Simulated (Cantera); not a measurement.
Cantera run:

```python
import numpy as np
import cantera as ct

gas_names = """
    CL2 TiCL4 FeCL3 FeCL2
""".split()
cond_names = """
    Ti(a) Ti(b) Ti(L) TiCL3(s) Fe(a) Fe(c) Fe(d) Fe(L) K(cr) K(L) KCL(s) KCL(L) FeCL3(s) FeCL3(L) AL(cr)
    AL(L) ALCL3(s) ALCL3(L)
""".split()


# ... load() reads the species with a 1 bar reference pressure and builds the phases ...
species = {s.name: s for s in load("nasa_gas.yaml", gas_names) + load("nasa_condensed.yaml", cond_names)}
# Each term lists the table entries of one substance; the one whose range holds T is used.
reactions = {
    '0.5 Ti + Cl2(g) = 0.5 TiCl4(g)':
        [(-0.5, ['Ti(a)', 'Ti(b)', 'Ti(L)']), (-1, ['CL2']), (0.5, ['TiCL4'])],
    '0.6667 Ti + Cl2(g) = 0.6667 TiCl3':
        [(-0.6666666666666666, ['Ti(a)', 'Ti(b)', 'Ti(L)']), (-1, ['CL2']), (0.6666666666666666, ['TiCL3(s)'])],
    '0.6667 Fe + Cl2(g) = 0.6667 FeCl3(g)':
        [(-0.6666666666666666, ['Fe(a)', 'Fe(c)', 'Fe(d)', 'Fe(L)']), (-1, ['CL2']), (0.6666666666666666, ['FeCL3'])],
    '2 K + Cl2(g) = 2 KCl':
        [(-2, ['K(cr)', 'K(L)']), (-1, ['CL2']), (2, ['KCL(s)', 'KCL(L)'])],
    '0.6667 Fe + Cl2(g) = 0.6667 FeCl3':
        [(-0.6666666666666666, ['Fe(a)', 'Fe(c)', 'Fe(d)', 'Fe(L)']), (-1, ['CL2']), (0.6666666666666666, ['FeCL3(s)', 'FeCL3(L)'])],
    '0.6667 Al + Cl2(g) = 0.6667 AlCl3':
        [(-0.6666666666666666, ['AL(cr)', 'AL(L)']), (-1, ['CL2']), (0.6666666666666666, ['ALCL3(s)', 'ALCL3(L)'])],
    'Fe + Cl2(g) = FeCl2(g)':
        [(-1, ['Fe(a)', 'Fe(c)', 'Fe(d)', 'Fe(L)']), (-1, ['CL2']), (1, ['FeCL2'])],
}


def pick(names, T):
    return next(species[n] for n in names if species[n].thermo.min_temp <= T <= species[n].thermo.max_temp)


results = []
for label, terms in reactions.items():
    print(label)
    print("     T/K   dH/kJ  dS/(J/K)   dG/kJ   log10 K")
    for T in [300, 398, 423, 448, 473, 498, 523, 548]:
        used = [(nu, pick(names, T)) for nu, names in terms]
        dH = sum(nu * s.thermo.h(T) for nu, s in used) / 1e6
        dS = sum(nu * s.thermo.s(T) for nu, s in used) / 1e3
        dG = dH - T * dS / 1e3
        logK = -dG * 1e6 / (ct.gas_constant * T * np.log(10))
        results.append((label, T, dH, dS, dG, logK, [s.name for _, s in used]))
        print(f"{T:8g} {dH:8.1f} {dS:8.1f} {dG:8.1f} {logK:8.2f}")
```

Output:

```
0.5 Ti + Cl2(g) = 0.5 TiCl4(g)
     T/K   dH/kJ  dS/(J/K)   dG/kJ   log10 K
     300   -381.6    -61.0   -363.3    63.25
     398   -381.4    -60.6   -357.3    46.90
     423   -381.4    -60.5   -355.8    43.94
     448   -381.4    -60.4   -354.3    41.31
     473   -381.3    -60.3   -352.8    38.96
     498   -381.3    -60.2   -351.3    36.85
     523   -381.2    -60.1   -349.8    34.93
     548   -381.2    -60.0   -348.3    33.20
0.6667 Ti + Cl2(g) = 0.6667 TiCl3
     T/K   dH/kJ  dS/(J/K)   dG/kJ   log10 K
     300   -481.1   -150.3   -436.1    75.92
     398   -479.8   -146.5   -421.5    55.32
     423   -479.5   -145.7   -417.9    51.60
     448   -479.2   -145.0   -414.2    48.30
     473   -478.9   -144.3   -410.6    45.34
     498   -478.6   -143.6   -407.0    42.69
     523   -478.2   -143.0   -403.4    40.29
     548   -477.9   -142.4   -399.9    38.11
0.6667 Fe + Cl2(g) = 0.6667 FeCl3(g)
     T/K   dH/kJ  dS/(J/K)   dG/kJ   log10 K
     300   -168.7    -11.8   -165.2    28.76
     398   -168.7    -11.7   -164.1    21.53
     423   -168.7    -11.8   -163.8    20.22
     448   -168.8    -11.8   -163.5    19.06
     473   -168.8    -11.9   -163.2    18.02
     498   -168.9    -12.0   -162.9    17.08
     523   -168.9    -12.1   -162.6    16.24
     548   -169.0    -12.2   -162.3    15.47
2 K + Cl2(g) = 2 KCl
     T/K   dH/kJ  dS/(J/K)   dG/kJ   log10 K
     300   -873.4   -187.3   -817.2   142.28
     398   -877.3   -199.1   -798.1   104.74
     423   -877.1   -198.6   -793.1    97.94
     448   -876.9   -198.0   -788.2    91.90
     473   -876.6   -197.5   -783.2    86.49
     498   -876.3   -196.9   -778.3    81.63
     523   -876.0   -196.3   -773.4    77.24
     548   -875.7   -195.7   -768.5    73.25
0.6667 Fe + Cl2(g) = 0.6667 FeCl3
     T/K   dH/kJ  dS/(J/K)   dG/kJ   log10 K
     300   -266.2   -146.3   -222.3    38.71
     398   -264.8   -142.1   -208.2    27.33
     423   -264.3   -141.0   -204.7    25.27
     448   -263.8   -139.9   -201.2    23.45
     473   -263.3   -138.7   -197.7    21.83
     498   -262.7   -137.5   -194.2    20.37
     523   -262.1   -136.4   -190.8    19.06
     548   -261.5   -135.2   -187.4    17.86
0.6667 Al + Cl2(g) = 0.6667 AlCl3
     T/K   dH/kJ  dS/(J/K)   dG/kJ   log10 K
     300   -470.4   -169.0   -419.7    73.07
     398   -469.2   -165.6   -403.3    52.93
     423   -468.8   -164.7   -399.2    49.29
     448   -468.4   -163.8   -395.1    46.06
     473   -444.4   -112.1   -391.4    43.22
     498   -443.6   -110.5   -388.6    40.76
     523   -442.9   -109.1   -385.8    38.53
     548   -442.1   -107.7   -383.1    36.52
Fe + Cl2(g) = FeCl2(g)
     T/K   dH/kJ  dS/(J/K)   dG/kJ   log10 K
     300   -141.0     48.9   -155.7    27.10
     398   -141.3     48.2   -160.4    21.05
     423   -141.4     47.9   -161.6    19.96
     448   -141.5     47.7   -162.8    18.98
     473   -141.6     47.4   -164.0    18.11
     498   -141.7     47.1   -165.2    17.33
     523   -141.9     46.8   -166.4    16.62
     548   -142.0     46.5   -167.5    15.97
```

Cantera with NASA thermochemical tables; ideal gases at 1 bar, condensed phases pure. Condensed species are held in their standard states even where they would react or evaporate.
